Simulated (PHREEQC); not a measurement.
A solution holds 0.1 mol/kgw HF, 0.11 mol/kgw H2SiF6 and 0.00049 mol/kgw H2SO4, at 25 °C. Closed to the air; pH follows from the charge balance.

Model: ion-association model, wateq4f.dat, run in PHREEQC.

Q: Give the saturation index SI = log(IAP/K) of Quartz (SiO2), SiO2(a) (SiO2), Chalcedony (SiO2), before anything precipitates. Which could form?

A: Quartz -3.54; SiO2(a) -4.81; Chalcedony -3.97. All of them are undersaturated. (pH 0.76.)

SiF6-2 is the database's only silicon fluoride.

A positive SI says that a solid can form, not how fast.
